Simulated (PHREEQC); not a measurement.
PHREEQC input (ion-association model, phreeqc.dat):

```
SOLUTION 1
  temp 10
  pressure 100
  units mol/kgw
  pH 7 charge
  C(4) 0.023
  K 0.222
  S(6) 0.088
END
```

Output:

```
Initial solution 1.

-----------------------------Solution composition------------------------------

	Elements           Molality       Moles

	C(4)              2.300e-02   2.300e-02
	K                 2.220e-01   2.220e-01
	S(6)              8.800e-02   8.800e-02

----------------------------Description of solution----------------------------

                                       pH  =  11.345      Charge balance
                                       pe  =   4.000
    Specific Conductance (µS/cm,  10°C)  = 14030
                        Density (g/cm³)  =   1.01968
                               Volume (L)  =   0.99887
                        Activity of water  =   0.995
                 Ionic strength (mol/kgw)  =   2.961e-01
                       Mass of water (kg)  =   1.000e+00
                 Total alkalinity (eq/kg)  =   4.600e-02
                       Total CO2 (mol/kg)  =   2.300e-02
                       Temperature (°C)  =  10.00
                           Pressure (atm)  = 100.00
                  Electrical balance (eq)  =  -3.241e-10
 Percent error, 100*(Cat-|An|)/(Cat+|An|)  =  -0.00
                               Iterations  =   8
                                  Total H  = 1.110145e+02
                                  Total O  = 5.592826e+01

----------------------------Distribution of species----------------------------

                                               Log       Log       Log    mole V
   Species          Molality    Activity  Molality  Activity     Gamma  cm³/mol

   OH-             1.041e-03   7.099e-04    -2.982    -3.149    -0.166     -3.40
   H+              5.733e-12   4.514e-12   -11.242   -11.345    -0.104      0.00
   H2O             5.551e+01   9.946e-01     1.744    -0.002     0.000     17.94
C(4)          2.300e-02
   CO3-2           2.196e-02   6.177e-03    -1.658    -2.209    -0.551     -4.34
   HCO3-           1.041e-03   7.583e-04    -2.982    -3.120    -0.138     24.47
   CO2             8.323e-09   8.910e-09    -8.080    -8.050     0.030     33.66
   (CO2)2          7.930e-19   8.490e-19   -18.101   -18.071     0.030     67.31
H(0)          2.792e-34
   H2              1.396e-34   1.494e-34   -33.855   -33.826     0.030     28.58
K             2.220e-01
   K+              2.041e-01   1.406e-01    -0.690    -0.852    -0.162      9.18
   KSO4-           1.791e-02   1.304e-02    -1.747    -1.885    -0.138     33.80
O(0)          2.227e-30
   O2              1.113e-30   1.192e-30   -29.953   -29.924     0.030     28.88
S(6)          8.800e-02
   SO4-2           7.009e-02   1.829e-02    -1.154    -1.738    -0.583     12.77
   KSO4-           1.791e-02   1.304e-02    -1.747    -1.885    -0.138     33.80
   HSO4-           7.138e-12   5.283e-12   -11.146   -11.277    -0.131     39.15

------------------------------Saturation indices-------------------------------

  Phase               SI** log IAP   log K(283 K, 100 atm)

  CO2(g)           -6.72     -8.05   -1.33  CO2
  H2(g)           -30.72    -33.83   -3.11  H2
  H2O(g)           -1.88     -0.00    1.88  H2O
  O2(g)           -27.10    -29.92   -2.82  O2

**For a gas, SI = log10(fugacity). Fugacity = pressure * phi / 1 atm.
  For ideal gases, phi = 1.
```

No solid was allowed to form. Under pressure, the constants of complexes without a molar volume in the database are unreliable. Away from 25 °C the constants follow the database's enthalpies or fits; those with neither stay at their 25 °C values. Rows of some solids may be left out of the saturation table. The pe isn't typed and stays at its default of 4, so the indices of metals, sulfur and redox gases mean little. Solids whose constants lack an enthalpy keep their 25 °C log K in the table. Solids without a molar volume get a wrong pressure term in the table.
